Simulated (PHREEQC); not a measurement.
City or well water

Model water analysis in mg/kgw, 25 °C, pH 6.85, pe 10.9:

| constituent | mg/kgw |
|---|---|
| Na | 23.2 |
| K | 17.7 |
| Ca | 10.5 |
| Mg | 2.28 |
| Cl | 8.93 |
| S(6) as SO4 | 23.6 |
| Alkalinity as HCO3 | 87.9 |
| Cu(2) | 0.128 |
| Ba | 0.0368 |

Valence states are taken as typed.

The numbers come from PHREEQC with the ion-association model, wateq4f.dat.

Each row changes one thing in this solution. No solid was allowed to form.

```tsv
case	HCO3- (mol/kgw)	CO2 (mol/kgw)	Ca+2 (mol/kgw)	SO4-2 (mol/kgw)	Mg+2 (mol/kgw)	CO3-2 (mol/kgw)	SI of Malachite (Cu2(OH)2CO3)	SI of Tenorite (CuO)
as made	0.00143	0.000429	0.000251	0.000234	8.94e-5	5.62e-7	-0.35	-0.36
temperature from 25 to 80 °C at the same typed pH	0.00142	0.000425	0.000245	0.000224	8.30e-5	9.10e-7	+1.66	+1.26
pH from 6.85 to 7.15 at the same alkalinity	0.00143	0.000215	0.000251	0.000234	8.94e-5	1.12e-6	-0.05	-0.06
all concentrations times 4 at the same typed pH	0.00568	0.00162	0.000931	0.000864	0.000331	2.56e-6	+0.58	-0.18
```

Some of these states are supersaturated (in Malachite, Cu(OH)2, Barite, for instance). Away from 25 °C the constants follow the database's enthalpies or fits; those with neither stay at their 25 °C values. The database's constant for dissolved Cu(OH)2 is higher than later reviews accept.
